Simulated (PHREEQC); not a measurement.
PHREEQC input (ion-association model, wateq4f.dat):

```
SOLUTION 1
  temp 20
  units mmol/kgw
  pH 7 charge
  S(6) 5.8
  Zn 2.8
  Cl 2.7
  K 2.7
  Fe(2) 3
END
```

Output (species under 1e-12 mol/kgw left out):

```
Initial solution 1.

-----------------------------Solution composition------------------------------

	Elements           Molality       Moles

	Cl                2.700e-03   2.700e-03
	Fe(2)             3.000e-03   3.000e-03
	K                 2.700e-03   2.700e-03
	S(6)              5.800e-03   5.800e-03
	Zn                2.800e-03   2.800e-03

----------------------------Description of solution----------------------------

                                       pH  =   5.978      Charge balance
                                       pe  =   4.000
                        Activity of water  =   1.000
                 Ionic strength (mol/kgw)  =   2.050e-02
                       Mass of water (kg)  =   1.000e+00
                 Total alkalinity (eq/kg)  =   8.089e-17
                       Temperature (°C)  =  20.00
                  Electrical balance (eq)  =   1.339e-15
 Percent error, 100*(Cat-|An|)/(Cat+|An|)  =   0.00
                               Iterations  =   5
                                  Total H  = 1.110124e+02
                                  Total O  = 5.552942e+01

----------------------------Distribution of species----------------------------

                                               Log       Log       Log    mole V
   Species          Molality    Activity  Molality  Activity     Gamma  cm³/mol

   H+              1.183e-06   1.052e-06    -5.927    -5.978    -0.051      0.00
   OH-             7.447e-09   6.453e-09    -8.128    -8.190    -0.062     (0)
   H2O             5.551e+01   9.997e-01     1.744    -0.000     0.000     18.05
Cl            2.700e-03
   Cl-             2.688e-03   2.331e-03    -2.571    -2.633    -0.062     (0)
   ZnCl+           7.064e-06   6.139e-06    -5.151    -5.212    -0.061     (0)
   FeCl+           5.260e-06   4.596e-06    -5.279    -5.338    -0.059     (0)
   ZnOHCl          8.941e-08   8.983e-08    -7.049    -7.047     0.002     (0)
   ZnCl2           1.461e-08   1.468e-08    -7.835    -7.833     0.002     (0)
   ZnCl3-          4.284e-11   3.723e-11   -10.368   -10.429    -0.061     (0)
Fe(2)         3.000e-03
   Fe+2            2.404e-03   1.429e-03    -2.619    -2.845    -0.226     (0)
   FeSO4           5.906e-04   5.934e-04    -3.229    -3.227     0.002     (0)
   FeCl+           5.260e-06   4.596e-06    -5.279    -5.338    -0.059     (0)
   FeOH+           3.361e-07   2.936e-07    -6.474    -6.532    -0.059     (0)
   FeHSO4+         4.648e-09   4.046e-09    -8.333    -8.393    -0.060     (0)
   Fe(OH)2         1.519e-12   1.526e-12   -11.818   -11.816     0.002     (0)
K             2.700e-03
   K+              2.657e-03   2.304e-03    -2.576    -2.638    -0.062     (0)
   KSO4-           4.337e-05   3.797e-05    -4.363    -4.421    -0.058     (0)
S(6)          5.800e-03
   SO4-2           4.408e-03   2.563e-03    -2.356    -2.591    -0.235     (0)
   ZnSO4           7.043e-04   7.077e-04    -3.152    -3.150     0.002     (0)
   FeSO4           5.906e-04   5.934e-04    -3.229    -3.227     0.002     (0)
   KSO4-           4.337e-05   3.797e-05    -4.363    -4.421    -0.058     (0)
   Zn(SO4)2-2      2.670e-05   1.533e-05    -4.573    -4.814    -0.241     (0)
   HSO4-           2.703e-07   2.356e-07    -6.568    -6.628    -0.060     (0)
   FeHSO4+         4.648e-09   4.046e-09    -8.333    -8.393    -0.060     (0)
Zn            2.800e-03
   Zn+2            2.061e-03   1.225e-03    -2.686    -2.912    -0.226     (0)
   ZnSO4           7.043e-04   7.077e-04    -3.152    -3.150     0.002     (0)
   Zn(SO4)2-2      2.670e-05   1.533e-05    -4.573    -4.814    -0.241     (0)
   ZnCl+           7.064e-06   6.139e-06    -5.151    -5.212    -0.061     (0)
   ZnOH+           9.969e-07   8.678e-07    -6.001    -6.062    -0.060     (0)
   ZnOHCl          8.941e-08   8.983e-08    -7.049    -7.047     0.002     (0)
   ZnCl2           1.461e-08   1.468e-08    -7.835    -7.833     0.002     (0)
   Zn(OH)2         1.386e-08   1.393e-08    -7.858    -7.856     0.002     (0)
   ZnCl3-          4.284e-11   3.723e-11   -10.368   -10.429    -0.061     (0)

------------------------------Saturation indices-------------------------------

  Phase               SI** log IAP   log K(293 K,   1 atm)

  Bianchite        -3.74     -5.50   -1.76  ZnSO4:6H2O
  Goslarite        -3.50     -5.50   -2.00  ZnSO4:7H2O
  H2(g)           -19.96    -23.08   -3.13  H2
  H2O(g)           -1.64     -0.00    1.64  H2O
  Melanterite      -3.17     -5.44   -2.27  FeSO4:7H2O
  O2(g)           -45.00    -47.85   -2.85  O2
  Zincite(c)       -2.37      9.04   11.41  ZnO
  Zincosite        -8.75     -5.50    3.25  ZnSO4
  Zn(OH)2-a        -3.41      9.04   12.45  Zn(OH)2
  Zn(OH)2-b        -2.71      9.04   11.75  Zn(OH)2
  Zn(OH)2-c        -3.16      9.04   12.20  Zn(OH)2
  Zn(OH)2-e        -2.46      9.04   11.50  Zn(OH)2
  Zn(OH)2-g        -2.67      9.04   11.71  Zn(OH)2
  Zn2(OH)2SO4      -3.96      3.54    7.50  Zn2(OH)2SO4
  Zn2(OH)3Cl       -5.72      9.48   15.20  Zn2(OH)3Cl
  Zn3O(SO4)2      -21.76     -1.96   19.80  ZnO:2ZnSO4
  Zn4(OH)6SO4      -6.77     21.63   28.40  Zn4(OH)6SO4
  Zn5(OH)8Cl2     -10.50     28.00   38.50  Zn5(OH)8Cl2
  ZnCl2           -15.43     -8.18    7.25  ZnCl2
  ZnMetal         -37.13    -10.91   26.22  Zn
  ZnO(a)           -2.27      9.04   11.31  ZnO
  ZnSO4:H2O        -5.07     -5.50   -0.44  ZnSO4:H2O

**For a gas, SI = log10(fugacity). Fugacity = pressure * phi / 1 atm.
  For ideal gases, phi = 1.
```

This is a speciation only: nothing precipitates in the calculation. Complexes and solids missing from the database can't appear. Rows of some solids may be left out of the saturation table. The pe isn't typed and stays at its default of 4, so the indices of metals, sulfur and redox gases mean little.
